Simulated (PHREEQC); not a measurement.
PHREEQC input (ion-association model, phreeqc.dat):

```
SOLUTION 1
  temp 25
  units mol/kgw
  pH 7 charge
  S(6) 0.013
  K 0.026
END
```

Output (species under 1e-12 mol/kgw left out):

```
Initial solution 1.

-----------------------------Solution composition------------------------------

	Elements           Molality       Moles

	K                 2.600e-02   2.600e-02
	S(6)              1.300e-02   1.300e-02

----------------------------Description of solution----------------------------

                                       pH  =   7.091      Charge balance
                                       pe  =   4.000
    Specific Conductance (µS/cm,  25°C)  = 3154
                        Density (g/cm³)  =   0.99886
                               Volume (L)  =   1.00341
                        Activity of water  =   0.999
                 Ionic strength (mol/kgw)  =   3.693e-02
                       Mass of water (kg)  =   1.000e+00
                 Total alkalinity (eq/kg)  =   4.087e-18
                       Temperature (°C)  =  25.00
                  Electrical balance (eq)  =   2.429e-17
 Percent error, 100*(Cat-|An|)/(Cat+|An|)  =   0.00
                               Iterations  =   4
                                  Total H  = 1.110124e+02
                                  Total O  = 5.555822e+01

----------------------------Distribution of species----------------------------

                                               Log       Log       Log    mole V
   Species          Molality    Activity  Molality  Activity     Gamma  cm³/mol

   OH-             1.501e-07   1.248e-07    -6.824    -6.904    -0.080     -3.92
   H+              9.363e-08   8.108e-08    -7.029    -7.091    -0.063      0.00
   H2O             5.551e+01   9.994e-01     1.744    -0.000     0.000     18.07
K             2.600e-02
   K+              2.496e-02   2.078e-02    -1.603    -1.682    -0.080      9.14
   KSO4-           1.037e-03   8.764e-04    -2.984    -3.057    -0.073     34.26
S(6)          1.300e-02
   SO4-2           1.196e-02   6.003e-03    -1.922    -2.222    -0.299     15.12
   KSO4-           1.037e-03   8.764e-04    -2.984    -3.057    -0.073     34.26
   HSO4-           5.645e-08   4.732e-08    -7.248    -7.325    -0.077     40.43

------------------------------Saturation indices-------------------------------

  Phase               SI** log IAP   log K(298 K,   1 atm)

  H2(g)           -22.23    -25.33   -3.10  H2
  H2O(g)           -1.50     -0.00    1.50  H2O
  O2(g)           -38.82    -41.72   -2.89  O2

**For a gas, SI = log10(fugacity). Fugacity = pressure * phi / 1 atm.
  For ideal gases, phi = 1.
```

Precipitation was switched off in this run. Rows of some solids may be left out of the saturation table. The pe isn't typed and stays at its default of 4, so the indices of metals, sulfur and redox gases mean little.
